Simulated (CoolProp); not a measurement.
A single-stage vapour-compression cycle with CHF3 (R23): evaporating at 200.15 K (dew point), condensing at 267.15 K (bubble point), superheat 10 K, subcooling 5 K, compressor efficiency 0.75, no pressure losses. Each further row changes one setting.

Computed with CoolProp (reference Helmholtz-energy equation of state, Penoncello 2003).

```json
[
 {"case": "as stated", "cooling COP": "1.53", "pressure ratio": "12.7", "discharge temperature (K)": "363.1", "refrigerating effect (kJ/kg)": "153", "volumetric capacity (kJ/m³)": "1070"},
 {"case": "evaporating temperature 205.15 K", "cooling COP": "1.74", "pressure ratio": "(withheld)", "discharge temperature (K)": "353.3", "refrigerating effect (kJ/kg)": "155", "volumetric capacity (kJ/m³)": "(withheld)"},
 {"case": "condensing temperature 262.15 K", "cooling COP": "1.72", "pressure ratio": "11.0", "discharge temperature (K)": "(withheld)", "refrigerating effect (kJ/kg)": "161", "volumetric capacity (kJ/m³)": "1130"},
 {"case": "subcooling 10 K", "cooling COP": "(withheld)", "pressure ratio": "12.7", "discharge temperature (K)": "363.1", "refrigerating effect (kJ/kg)": "161", "volumetric capacity (kJ/m³)": "1130"},
 {"case": "superheat 20 K", "cooling COP": "1.52", "pressure ratio": "12.7", "discharge temperature (K)": "376.6", "refrigerating effect (kJ/kg)": "160", "volumetric capacity (kJ/m³)": "1060"},
 {"case": "compressor efficiency 0.65", "cooling COP": "1.32", "pressure ratio": "12.7", "discharge temperature (K)": "380.0", "refrigerating effect (kJ/kg)": "153", "volumetric capacity (kJ/m³)": "1070"}
]
```

Q: Fill in the missing entries.

A: 
- evaporating temperature 205.15 K, pressure ratio: 9.88
- evaporating temperature 205.15 K, volumetric capacity (kJ/m³): 1380
- condensing temperature 262.15 K, discharge temperature (K): 353.5
- subcooling 10 K, cooling COP: 1.61
